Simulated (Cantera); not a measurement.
Feed: 1 mol CH3F, 0.64 mol Si, 0.19 mol H2, equilibrated at 3300 K and 4.70 mbar.

Method: chemical equilibrium by Gibbs-energy minimisation in Cantera with the NASA 1993 tables (ideal gas, pure condensed phases). Candidate condensed phases: C, C6H6, C7H8, C8H18, Si, SiC; 113 gas species. The tables' values for SiF, SiF2, SiF3 are old estimates; treat these amounts as uncertain. Kinetics and transport are ignored.

Base state: H 0.579, HF 0.116, Si 0.0958, F 0.0577, C 0.0447, C3 0.0360, SiF 0.0185, SiC2 0.0131 (mole fractions); condensed: gas only.

What changes in the equilibrium state with this change: 1.2 mol HCl added?


```tsv
species	before	after
H	0.579	0.538
Cl	0	0.164
HF	0.116	0.0791
SiC2	0.0131	0.00680
SiF	0.0185	0.00988
C3	0.0360	0.0218
C2	0.0125	0.00894
Si	0.0958	0.0695
F	0.0577	0.0424
C	0.0447	0.0378
H2	0.0118	0.0102
HCl	0	0.00463
SiCl	0	0.000141
CCl	0	1.11e-5
SiF3	0.000319	9.19e-5
SiF2	0.00832	0.00326
```
The tables' values for SiF, SiF2, SiCl, SiF3, CCl are old estimates; treat these amounts as uncertain.
